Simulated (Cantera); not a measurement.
An adiabatic, constant-pressure homogeneous reactor starts with 2.12 % C2H4, 20.6 % O2, 77.3 % N2, equivalence ratio 0.31, at 1273 K and 8.60 bar.

Detailed kinetics in Cantera: GRI-Mech 3.0 (53 species, 325 reactions). GRI-Mech 3.0 was tuned for natural gas; its chemistry of ethylene as a main component is partial and can be far from experiment.

Q: Predict: time of steepest temperature rise; temperature at 7.00 s; equilibrium temperature; x(O2) at 7.00 s; x(NO2) at 7.00 s; x(N2O) at 7.00 s; x(OH) at 7.00 s.

A: 
* **time of steepest temperature rise**: 0.186 ms
* **temperature at 7.00 s**: 2014 K
* **equilibrium temperature**: 2014 K
* **x(O2) at 7.00 s**: 0.138 (gas-phase equilibrium 0.138)
* **x(NO2) at 7.00 s**: 2.57e-5 (gas-phase equilibrium 2.57e-5)
* **x(N2O) at 7.00 s**: 1.04e-6 (gas-phase equilibrium 1.04e-6)
* **x(OH) at 7.00 s**: 0.000749 (gas-phase equilibrium 0.000749)
